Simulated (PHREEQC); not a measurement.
Model water analysis in mmol/kgw, 25 °C, pH 3.56, pe 9:

```csv
constituent,mmol/kgw
Na,68
K,6.94
Ca,1.75
Mg,2.44
Cl,7.07
S(6),38.1
Zn,0.0346
Pb,0.0431
Ba,0.02
Sr,0.358
Al,0.0373
Mn(2),0.573
```

Valence states are taken as typed.

The numbers come from PHREEQC with the ion-association model, phreeqc.dat.

Precipitation was switched off in this run.

Q: Predict the ionic strength.

A: ionic strength 0.109 mol/kgw.

Q: In which forms is Mg present?

A: MgSO4 51 %, Mg+2 49 % of the Mg.

Examples of supersaturated solids here: Barite, Celestite. Others may be too.
